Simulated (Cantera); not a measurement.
**Dilute partial oxidation**

An isothermal, constant-pressure homogeneous reactor starts with C2H6 : O2 : N2 = 0.046 : 0.035 : 1 (molar parts), equivalence ratio 4.6, at 1500 K and 2.37 atm.

Model: GRI-Mech 3.0 (53 species, 325 reactions), integrated in Cantera. GRI-Mech 3.0 stops at C3 and has no aromatics, soot or wall deposition, so with more carbon than oxygen in the feed, carbon stays in small species such as C2H2 where larger ones or solid carbon would form. The temperature is held fixed by assumption; the heat of reaction is taken as removed at once.

| t (s) | x C2H6 | x O2 | x NO | x C2H4 | x CH2 |
|---|---|---|---|---|---|
| 2.00e-6 | 0.0425 | 0.0324 | <1e-12 | 7.29e-6 | 2.85e-9 |
| 1.62e-5 | 0.0394 | 0.0319 | 5.98e-11 | 0.00216 | 2.61e-7 |
| 0.000131 | 0.00438 | 0.0160 | 1.21e-8 | 0.0203 | 2.77e-6 |
| 0.00106 | 0.000115 | 0.00179 | 2.10e-8 | 0.00483 | 2.07e-7 |
| 0.00861 | 1.51e-5 | 0.000312 | 1.43e-8 | 0.00105 | 1.11e-8 |
| 0.0697 | 3.93e-6 | 8.11e-6 | 9.67e-9 | 0.000655 | 7.33e-10 |
| 0.565 | 2.89e-6 | <1e-12 | 1.17e-9 | 0.000702 | 5.18e-10 |
| 4.57 | 1.61e-6 | <1e-12 | 8.45e-11 | 0.000769 | 3.72e-10 |
| 37.0 | 1.20e-6 | <1e-12 | 2.93e-11 | 0.000624 | 1.88e-10 |
| 300 | 8.60e-7 | <1e-12 | 1.29e-12 | 0.000425 | 1.13e-10 |
x: mole fraction; the columns are a selection and need not sum to one.

Equilibrium at this temperature and pressure: C2H6 1.44e-7, O2 <1e-12, NO <1e-12, C2H4 6.80e-5, CH2 4.47e-11 (gas phase only).
